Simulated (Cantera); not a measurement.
Input: 1 mol Si₃N₄, a varied amount of H₂O, 45 mol N₂, 1.6 mol F₂, held at 19.0 mbar.

Equilibrium computed with Cantera from the NASA thermochemical tables; the gas is ideal and each condensed phase is pure. Candidate condensed phases: H₂O, Si, SiO₂, Si₂N₂O, Si₃N₄; 58 gas species. Mutual solubility and eutectic melting of coexisting phases are not modelled. The tables' values for SiF₂, SiF₃ are old estimates. The tables hold silica as quartz up to 1696 K and as liquid above; real silica turns to tridymite and cristobalite and melts near 1996 K. The numbers say what is thermodynamically allowed, not how fast it happens.

Stable condensed phases, one row left out:

```
T in K \ n(H₂O) in mol
          0.5 0.79  1.2  1.9    3  4.7  7.3   11   18
   1975     A    A    A    B    C    C    C    C    C
   1925     A    A    A    B    C    C    C    C    C
   1875     A    A    A    B    C    C    C    C    C
   1775     D    D    E    E    C    C    C    C    C
   1725     D    D    E    E    C    C    C    C    C
   1675     D    D    E    F    C    C    C    C    C
   1625     D    D    E    F    F    C    C    C    C
   1575     D    D    F    F    F    C    C    C    C
   1525     D    D    F    F    F    C    C    C    C
   1475     D    D    F    F    F    C    C    C    C
   1425     D    D    F    F    F    C    C    C    C
   1375     D    D    F    F    F    C    C    C    C
   1325     D    D    F    F    F    C    C    C    C
```

A: Si; B: gas only; C: SiO₂; D: Si₂N₂O + Si₃N₄; E: Si₂N₂O; F: SiO₂ + Si₂N₂O.

**Question.** Give the row for 1825 K.

**Answer.** 0.5: Si₃N₄; 0.79: Si₃N₄; 1.2: Si₂N₂O + Si₃N₄; 1.9: gas only; 3: SiO₂; 4.7: SiO₂; 7.3: SiO₂; 11: SiO₂; 18: SiO₂.
